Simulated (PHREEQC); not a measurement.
PHREEQC input (ion-association model, phreeqc.dat):

```
SOLUTION 1
  temp 5.4
  units mol/kgw
  pH 7 charge
  F 0.020096
  K 9.6e-05
  C(4) 0.0036
  N(-3) 0.0072
  Cl 0.0075
END
```

Output:

```
Initial solution 1.

-----------------------------Solution composition------------------------------

	Elements           Molality       Moles

	C(4)              3.600e-03   3.600e-03
	Cl                7.500e-03   7.500e-03
	F                 2.010e-02   2.010e-02
	K                 9.600e-05   9.600e-05
	N(-3)             7.200e-03   7.200e-03

----------------------------Description of solution----------------------------

                                       pH  =   2.393      Charge balance
                                       pe  =   4.000
    Specific Conductance (µS/cm,   5°C)  = 1594
                        Density (g/cm³)  =   1.00037
                               Volume (L)  =   1.00059
                        Activity of water  =   0.999
                 Ionic strength (mol/kgw)  =   1.174e-02
                       Mass of water (kg)  =   1.000e+00
                 Total alkalinity (eq/kg)  =  -2.030e-02
                       Total CO2 (mol/kg)  =   3.600e-03
                       Temperature (°C)  =   5.40
                  Electrical balance (eq)  =   6.821e-18
 Percent error, 100*(Cat-|An|)/(Cat+|An|)  =   0.00
                               Iterations  =   9
                                  Total H  = 1.110615e+02
                                  Total O  = 5.551342e+01

----------------------------Distribution of species----------------------------

                                               Log       Log       Log    mole V
   Species          Molality    Activity  Molality  Activity     Gamma  cm³/mol

   H+              4.446e-03   4.049e-03    -2.352    -2.393    -0.041      0.00
   OH-             5.330e-13   4.775e-13   -12.273   -12.321    -0.048     -5.40
   H2O             5.551e+01   9.993e-01     1.744    -0.000     0.000     18.02
C(4)          3.600e-03
   CO2             3.599e-03   3.609e-03    -2.444    -2.443     0.001     33.39
   HCO3-           3.041e-07   2.742e-07    -6.517    -6.562    -0.045     22.53
   (CO2)2          1.155e-07   1.158e-07    -6.938    -6.936     0.001     66.79
   CO3-2           2.897e-15   1.914e-15   -14.538   -14.718    -0.180     -8.26
Cl            7.500e-03
   Cl-             7.500e-03   6.726e-03    -2.125    -2.172    -0.047     17.06
F             2.010e-02
   HF              1.566e-02   1.570e-02    -1.805    -1.804     0.001     11.27
   F-              4.044e-03   3.623e-03    -2.393    -2.441    -0.048     -1.85
   HF2-            1.984e-04   1.782e-04    -3.703    -3.749    -0.047     20.68
H(0)          2.853e-16
   H2              1.426e-16   1.430e-16   -15.846   -15.845     0.001     28.63
K             9.600e-05
   K+              9.600e-05   8.605e-05    -4.018    -4.065    -0.048      8.19
N(-3)         7.200e-03
   NH4+            7.200e-03   6.428e-03    -2.143    -2.192    -0.049     17.02
   NH3             2.042e-10   2.048e-10    -9.690    -9.689     0.001     23.06
O(0)          0.000e+00
   O2              0.000e+00   0.000e+00   -67.463   -67.462     0.001     28.34

------------------------------Saturation indices-------------------------------

  Phase               SI** log IAP   log K(278 K,   1 atm)

  CO2(g)           -1.24     -2.44   -1.20  CO2
  H2(g)           -12.81    -15.84   -3.04  H2
  H2O(g)           -2.05     -0.00    2.05  H2O
  NH3(g)          -11.93     -9.69    2.24  NH3
  O2(g)           -64.74    -67.46   -2.72  O2
  Sylvite          -7.03     -6.24    0.80  KCl

**For a gas, SI = log10(fugacity). Fugacity = pressure * phi / 1 atm.
  For ideal gases, phi = 1.
```

Precipitation was switched off in this run. At this temperature some constants are extrapolated from 25 °C, and those without enthalpy data are left unchanged. Rows of some solids may be left out of the saturation table. The pe isn't typed and stays at its default of 4, so the indices of metals, sulfur and redox gases mean little. Solids whose constants lack an enthalpy keep their 25 °C log K in the table.
